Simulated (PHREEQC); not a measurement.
Part of a PHREEQC output (ion-association model, phreeqc.dat) (species under 1e-09 mol/kgw left out):

```
Initial solution 1.

-----------------------------Solution composition------------------------------

	Elements           Molality       Moles

	Cl                2.800e-01   2.800e-01
	N(-3)             3.230e-01   3.230e-01

----------------------------Description of solution----------------------------

                                       pH  =   8.801      Charge balance
                                       pe  =   4.000
    Specific Conductance (µS/cm,  20°C)  = 28638
                        Density (g/cm³)  =   1.00262
                               Volume (L)  =   1.01305
                        Activity of water  =   0.990
                 Ionic strength (mol/kgw)  =   2.800e-01
                       Mass of water (kg)  =   1.000e+00
                 Total alkalinity (eq/kg)  =   4.300e-02
                       Temperature (°C)  =  20.00
                  Electrical balance (eq)  =  -8.724e-17
 Percent error, 100*(Cat-|An|)/(Cat+|An|)  =  -0.00
                               Iterations  =   7
                                  Total H  = 1.122614e+02
                                  Total O  = 5.550622e+01

----------------------------Distribution of species----------------------------

                                               Log       Log       Log    mole V
   Species          Molality    Activity  Molality  Activity     Gamma  cm³/mol

   OH-             6.291e-06   4.287e-06    -5.201    -5.368    -0.167     -3.58
   H+              2.010e-09   1.580e-09    -8.697    -8.801    -0.105      0.00
   H2O             5.551e+01   9.897e-01     1.744    -0.004     0.000     18.05
Cl            2.800e-01
   Cl-             2.800e-01   1.939e-01    -0.553    -0.712    -0.159     18.35
N(-3)         3.230e-01
   NH4+            2.800e-01   1.822e-01    -0.553    -0.740    -0.187     18.12
   NH3             4.299e-02   4.586e-02    -1.367    -1.339     0.028     24.19

------------------------------Saturation indices-------------------------------

  Phase               SI** log IAP   log K(293 K,   1 atm)

  H2(g)           -25.64    -28.73   -3.09  H2
  H2O(g)           -1.64     -0.00    1.63  H2O
  NH3(g)           -3.24     -1.34    1.90  NH3
  O2(g)           -33.71    -36.57   -2.85  O2

**For a gas, SI = log10(fugacity). Fugacity = pressure * phi / 1 atm.
  For ideal gases, phi = 1.
```

**Question.** What share of the N does its main species hold, and what mean charge does dissolved N carry?

**Answer.** NH4+ holds 87 % of the N; over all its species the charge per N is 0.87.

This is a speciation only: nothing precipitates in the calculation. Complexes and solids missing from the database can't appear. Rows of some solids may be left out of the saturation table. The pe isn't typed and stays at its default of 4, so the indices of metals, sulfur and redox gases mean little.
